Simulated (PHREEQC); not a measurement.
PHREEQC input (ion-association model, wateq4f.dat):

```
SOLUTION 1
  temp 25
  units mmol/kgw
  pH 7 charge
  S(6) 1.7
  Cl 5.26
  Ca 2.5
  Cu(2) 0.13
END
```

Output (species under 1e-08 mol/kgw left out):

```
Initial solution 1.

-----------------------------Solution composition------------------------------

	Elements           Molality       Moles

	Ca                2.500e-03   2.500e-03
	Cl                5.260e-03   5.260e-03
	Cu(2)             1.300e-04   1.300e-04
	S(6)              1.700e-03   1.700e-03

----------------------------Description of solution----------------------------

                                       pH  =   2.543      Charge balance
                                       pe  =   4.000
                        Activity of water  =   1.000
                 Ionic strength (mol/kgw)  =   1.151e-02
                       Mass of water (kg)  =   1.000e+00
                 Total alkalinity (eq/kg)  =  -3.400e-03
                       Temperature (°C)  =  25.00
                  Electrical balance (eq)  =   2.168e-18
 Percent error, 100*(Cat-|An|)/(Cat+|An|)  =   0.00
                               Iterations  =  10
                                  Total H  = 1.110158e+02
                                  Total O  = 5.551302e+01

----------------------------Distribution of species----------------------------

                                               Log       Log       Log    mole V
   Species          Molality    Activity  Molality  Activity     Gamma  cm³/mol

   H+              3.152e-03   2.864e-03    -2.501    -2.543    -0.042      0.00
   H2O             5.551e+01   9.998e-01     1.744    -0.000     0.000     18.07
Ca            2.500e-03
   Ca+2            2.264e-03   1.482e-03    -2.645    -2.829    -0.184     (0)
   CaSO4           2.317e-04   2.323e-04    -3.635    -3.634     0.001     (0)
   CaHSO4+         4.350e-06   3.898e-06    -5.361    -5.409    -0.048     (0)
Cl            5.260e-03
   Cl-             5.259e-03   4.703e-03    -2.279    -2.328    -0.049     (0)
   CuCl+           1.087e-06   9.737e-07    -5.964    -6.012    -0.048     (0)
Cu(2)         1.300e-04
   Cu+2            1.166e-04   7.692e-05    -3.933    -4.114    -0.181     (0)
   CuSO4           1.231e-05   1.234e-05    -4.910    -4.909     0.001     (0)
   CuCl+           1.087e-06   9.737e-07    -5.964    -6.012    -0.048     (0)
S(6)          1.700e-03
   SO4-2           1.208e-03   7.860e-04    -2.918    -3.105    -0.187     (0)
   HSO4-           2.440e-04   2.189e-04    -3.613    -3.660    -0.047     (0)
   CaSO4           2.317e-04   2.323e-04    -3.635    -3.634     0.001     (0)
   CuSO4           1.231e-05   1.234e-05    -4.910    -4.909     0.001     (0)
   CaHSO4+         4.350e-06   3.898e-06    -5.361    -5.409    -0.048     (0)

------------------------------Saturation indices-------------------------------

  Phase               SI** log IAP   log K(298 K,   1 atm)

  Antlerite       -13.56     -5.27    8.29  Cu3(OH)4SO4
  Atacamite       -10.27     -2.93    7.34  Cu2(OH)3Cl
  Brochantite     -19.64     -4.30   15.34  Cu4(OH)6SO4
  Chalcanthite     -4.58     -7.22   -2.64  CuSO4:5H2O
  Cu(OH)2          -7.67      0.97    8.64  Cu(OH)2
  CuOCuSO4        -17.78     -6.25   11.53  CuO:CuSO4
  CuSO4           -10.23     -7.22    3.01  CuSO4
  Gypsum           -1.35     -5.93   -4.58  CaSO4:2H2O
  H2(g)           -13.09    -16.24   -3.15  H2
  H2O(g)           -1.51     -0.00    1.51  H2O
  Langite         -21.09     -4.30   16.79  Cu4(OH)6SO4:H2O
  Melanothallite  -12.50     -8.77    3.73  CuCl2
  O2(g)           -57.02    -59.91   -2.89  O2
  Portlandite     -20.54      2.26   22.80  Ca(OH)2
  Tenorite         -6.65      0.97    7.62  CuO

**For a gas, SI = log10(fugacity). Fugacity = pressure * phi / 1 atm.
  For ideal gases, phi = 1.
```

This is a speciation only: nothing precipitates in the calculation. Rows of some solids may be left out of the saturation table. The pe isn't typed and stays at its default of 4, so the indices of metals, sulfur and redox gases mean little.
